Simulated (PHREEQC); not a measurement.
HF is added in steps, without added water, to 1 kg of water holding 1.2 mmol/kgw K2CO3, 0.0025 mmol/kgw H4SiO4 and 18 mmol/kgw CO2, at 25 °C. Oxygen alone is held at its pressure in air (log pO2 = -0.68). CO2 from the air is kept out. Only these solids could form: SiO2(a).

Base run: PHREEQC, ion-association model, phreeqc.dat. Each further column changes one thing. The table gives pH.

```json
[
 {"HF added (mol)": "0", "base": "5.48", "K2CO3 left out": "4.05", "diluted 2-fold with water": "5.49", "K2CO3 from 0.0012 to 0.0006 mol/kgw": "5.18", "no solid may form": "5.48"},
 {"HF added (mol)": "0.00087", "base": "5.27", "K2CO3 left out": "3.30", "diluted 2-fold with water": "4.92", "K2CO3 from 0.0012 to 0.0006 mol/kgw": "4.65", "no solid may form": "5.27"},
 {"HF added (mol)": "0.00174", "base": "4.91", "K2CO3 left out": "3.10", "diluted 2-fold with water": "3.73", "K2CO3 from 0.0012 to 0.0006 mol/kgw": "3.71", "no solid may form": "4.91"},
 {"HF added (mol)": "0.00261", "base": "4.13", "K2CO3 left out": "2.99", "diluted 2-fold with water": "3.38", "K2CO3 from 0.0012 to 0.0006 mol/kgw": "3.37", "no solid may form": "4.13"},
 {"HF added (mol)": "0.00348", "base": "3.63", "K2CO3 left out": "2.91", "diluted 2-fold with water": "3.21", "K2CO3 from 0.0012 to 0.0006 mol/kgw": "3.21", "no solid may form": "3.63"},
 {"HF added (mol)": "0.00435", "base": "3.41", "K2CO3 left out": "2.85", "diluted 2-fold with water": "3.10", "K2CO3 from 0.0012 to 0.0006 mol/kgw": "3.10", "no solid may form": "3.41"},
 {"HF added (mol)": "0.00522", "base": "3.27", "K2CO3 left out": "2.81", "diluted 2-fold with water": "3.02", "K2CO3 from 0.0012 to 0.0006 mol/kgw": "3.02", "no solid may form": "3.27"},
 {"HF added (mol)": "0.00609", "base": "3.17", "K2CO3 left out": "2.77", "diluted 2-fold with water": "2.95", "K2CO3 from 0.0012 to 0.0006 mol/kgw": "2.95", "no solid may form": "3.17"},
 {"HF added (mol)": "0.00696", "base": "3.09", "K2CO3 left out": "2.73", "diluted 2-fold with water": "2.90", "K2CO3 from 0.0012 to 0.0006 mol/kgw": "2.90", "no solid may form": "3.09"},
 {"HF added (mol)": "0.00783", "base": "3.03", "K2CO3 left out": "2.70", "diluted 2-fold with water": "2.86", "K2CO3 from 0.0012 to 0.0006 mol/kgw": "2.86", "no solid may form": "3.03"},
 {"HF added (mol)": "0.0087", "base": "2.98", "K2CO3 left out": "2.68", "diluted 2-fold with water": "2.82", "K2CO3 from 0.0012 to 0.0006 mol/kgw": "2.82", "no solid may form": "2.98"}
]
```

SiF6-2 is the database's only silicon fluoride.
